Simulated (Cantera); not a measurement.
Cantera with NASA thermochemical tables; ideal gases at 1 bar, condensed phases pure. Values are per mole of reaction as written; species without (g) are pure solids or liquids, kept so even where they would boil at 1 bar.

N(g) + 3 LiOH ⇌ 3 O(g) + 3 Li + NH₃(g), with ΔH° = 1683.7 kJ and ΔS° = 481.2 J/K at 300 K.

Question: How far is the shortcut ΔG° ≈ ΔH°(300 K) − T·ΔS°(300 K) from the full temperature-dependent value at 1623, 1673, 1723, 1773, 1823, 1873 K?

Answer: 
| T (K) | shortcut (kJ) | full (kJ) | difference (kJ) | difference in log10 K | condensed phases |
|---|---|---|---|---|---|
| 1623 | 902.7 | 998.5 | -95.8 | 3.08 | LiOH(l), Li(l) |
| 1673 | 878.7 | 981.3 | -102.7 | 3.21 | LiOH(l), Li(l) |
| 1723 | 854.6 | 964.2 | -109.6 | 3.32 | LiOH(l), Li(l) |
| 1773 | 830.5 | 947.2 | -116.7 | 3.44 | LiOH(l), Li(l) |
| 1823 | 806.5 | 930.3 | -123.9 | 3.55 | LiOH(l), Li(l) |
| 1873 | 782.4 | 913.5 | -131.1 | 3.66 | LiOH(l), Li(l) |
The shortcut ignores heat capacities and the phase changes listed.
